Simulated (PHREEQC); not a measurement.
Part of a PHREEQC output (ion-association model, wateq4f.dat) (species under 1e-09 mol/kgw left out):

```
Initial solution 1.

-----------------------------Solution composition------------------------------

	Elements           Molality       Moles

	F                 4.620e-01   4.620e-01
	N(-3)             9.600e-02   9.600e-02
	S(6)              5.200e-05   5.200e-05

----------------------------Description of solution----------------------------

                                       pH  =   2.592      Charge balance
                                       pe  =   4.000
                        Activity of water  =   0.992
                 Ionic strength (mol/kgw)  =   9.911e-02
                       Mass of water (kg)  =   1.000e+00
                 Total alkalinity (eq/kg)  =  -3.661e-01
                       Temperature (°C)  =  25.00
                  Electrical balance (eq)  =   3.622e-14
 Percent error, 100*(Cat-|An|)/(Cat+|An|)  =   0.00
                               Iterations  =   9
                                  Total H  = 1.117625e+02
                                  Total O  = 5.550642e+01

----------------------------Distribution of species----------------------------

                                               Log       Log       Log    mole V
   Species          Molality    Activity  Molality  Activity     Gamma  cm³/mol

   H+              3.097e-03   2.557e-03    -2.509    -2.592    -0.083      0.00
   H2O             5.551e+01   9.924e-01     1.744    -0.003     0.000     18.07
F             4.620e-01
   HF              1.698e-01   1.737e-01    -0.770    -0.760     0.010     (0)
   H2F2            7.683e-02   7.860e-02    -1.114    -1.105     0.010     (0)
   F-              5.941e-02   4.528e-02    -1.226    -1.344    -0.118     (0)
   HF2-            3.959e-02   3.018e-02    -1.402    -1.520    -0.118     (0)
N(-3)         9.600e-02
   NH4+            9.598e-02   7.503e-02    -1.018    -1.125    -0.107     (0)
   NH4SO4-         1.517e-05   1.189e-05    -4.819    -4.925    -0.106     (0)
   NH3             1.672e-08   1.672e-08    -7.777    -7.777     0.000     (0)
S(6)          5.200e-05
   SO4-2           3.290e-05   1.230e-05    -4.483    -4.910    -0.427     (0)
   NH4SO4-         1.517e-05   1.189e-05    -4.819    -4.925    -0.106     (0)
   HSO4-           3.935e-06   3.058e-06    -5.405    -5.515    -0.110     (0)

------------------------------Saturation indices-------------------------------

  Phase               SI** log IAP   log K(298 K,   1 atm)

  H2(g)           -13.18    -16.33   -3.15  H2
  H2O(g)           -1.51     -0.00    1.51  H2O
  NH3(g)           -9.55     -7.78    1.77  NH3
  O2(g)           -56.83    -59.72   -2.89  O2

**For a gas, SI = log10(fugacity). Fugacity = pressure * phi / 1 atm.
  For ideal gases, phi = 1.
```

Task: What share of the S does its main species hold, and what mean charge does dissolved S carry?

Result: SO4-2 holds 63 % of the S; over all its species the charge per S is -1.63.

This is a speciation only: nothing precipitates in the calculation. wateq4f.dat counts part of the HF as a dimer, H2F2, which phreeqc.dat doesn't know; its constant is uncertain. Rows of some solids may be left out of the saturation table. The pe isn't typed and stays at its default of 4, so the indices of metals, sulfur and redox gases mean little.
